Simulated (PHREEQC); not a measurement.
PHREEQC input (ion-association model, phreeqc.dat):

```
SOLUTION 1
  temp 25
  pressure 300
  units mmol/kgw
  pH 7 charge
  S(6) 18
END
```

Output (species under 1e-08 mol/kgw left out):

```
Initial solution 1.

-----------------------------Solution composition------------------------------

	Elements           Molality       Moles

	S(6)              1.800e-02   1.800e-02

----------------------------Description of solution----------------------------

                                       pH  =   1.630      Charge balance
                                       pe  =   4.000
    Specific Conductance (µS/cm,  25°C)  = 9932
                        Density (g/cm³)  =   1.01155
                               Volume (L)  =   0.99032
                        Activity of water  =   0.999
                 Ionic strength (mol/kgw)  =   3.595e-02
                       Mass of water (kg)  =   1.000e+00
                 Total alkalinity (eq/kg)  =  -3.600e-02
                       Temperature (°C)  =  25.00
                           Pressure (atm)  = 300.00
                  Electrical balance (eq)  =   4.154e-14
 Percent error, 100*(Cat-|An|)/(Cat+|An|)  =   0.00
                               Iterations  =   9
                                  Total H  = 1.110484e+02
                                  Total O  = 5.557822e+01

----------------------------Distribution of species----------------------------

                                               Log       Log       Log    mole V
   Species          Molality    Activity  Molality  Activity     Gamma  cm³/mol

   H+              2.698e-02   2.344e-02    -1.569    -1.630    -0.061      0.00
   H2O             5.551e+01   9.992e-01     1.744    -0.000     0.000     17.83
S(6)          1.800e-02
   HSO4-           9.024e-03   7.597e-03    -2.045    -2.119    -0.075     39.82
   SO4-2           8.976e-03   4.580e-03    -2.047    -2.339    -0.292     13.85

------------------------------Saturation indices-------------------------------

  Phase               SI** log IAP   log K(298 K, 300 atm)

  H2(g)           -11.31    -14.56   -3.25  H2
  H2O(g)           -1.41     -0.00    1.41  H2O
  O2(g)           -60.48    -63.53   -3.05  O2

**For a gas, SI = log10(fugacity). Fugacity = pressure * phi / 1 atm.
  For ideal gases, phi = 1.
```

No solid was allowed to form. Under pressure, the constants of complexes without a molar volume in the database are unreliable. Rows of some solids may be left out of the saturation table. The pe isn't typed and stays at its default of 4, so the indices of metals, sulfur and redox gases mean little. Solids without a molar volume get a wrong pressure term in the table.
